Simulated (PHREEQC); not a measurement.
PHREEQC input (ion-association model, wateq4f.dat):

```
SOLUTION 1
  temp 25
  units mmol/kgw
  pH 7 charge
  Cl 0.41
  Na 0.41
END
```

Output (species under 1e-12 mol/kgw left out):

```
Initial solution 1.

-----------------------------Solution composition------------------------------

	Elements           Molality       Moles

	Cl                4.100e-04   4.100e-04
	Na                4.100e-04   4.100e-04

----------------------------Description of solution----------------------------

                                       pH  =   7.000      Charge balance
                                       pe  =   4.000
                        Activity of water  =   1.000
                 Ionic strength (mol/kgw)  =   4.101e-04
                       Mass of water (kg)  =   1.000e+00
                 Total alkalinity (eq/kg)  =  -5.241e-21
                       Temperature (°C)  =  25.00
                  Electrical balance (eq)  =  -4.418e-19
 Percent error, 100*(Cat-|An|)/(Cat+|An|)  =  -0.00
                               Iterations  =   3
                                  Total H  = 1.110124e+02
                                  Total O  = 5.550622e+01

----------------------------Distribution of species----------------------------

                                               Log       Log       Log    mole V
   Species          Molality    Activity  Molality  Activity     Gamma  cm³/mol

   H+              1.024e-07   1.001e-07    -6.990    -7.000    -0.010      0.00
   OH-             1.024e-07   1.000e-07    -6.990    -7.000    -0.010     (0)
   H2O             5.551e+01   1.000e+00     1.744    -0.000     0.000     18.07
Cl            4.100e-04
   Cl-             4.100e-04   4.006e-04    -3.387    -3.397    -0.010     (0)
Na            4.100e-04
   Na+             4.100e-04   4.006e-04    -3.387    -3.397    -0.010     (0)

------------------------------Saturation indices-------------------------------

  Phase               SI** log IAP   log K(298 K,   1 atm)

  H2(g)           -22.00    -25.15   -3.15  H2
  H2O(g)           -1.51     -0.00    1.51  H2O
  Halite           -8.38     -6.79    1.58  NaCl
  O2(g)           -39.19    -42.08   -2.89  O2

**For a gas, SI = log10(fugacity). Fugacity = pressure * phi / 1 atm.
  For ideal gases, phi = 1.
```

No solid was allowed to form. Rows of some solids may be left out of the saturation table. The pe isn't typed and stays at its default of 4, so the indices of metals, sulfur and redox gases mean little.
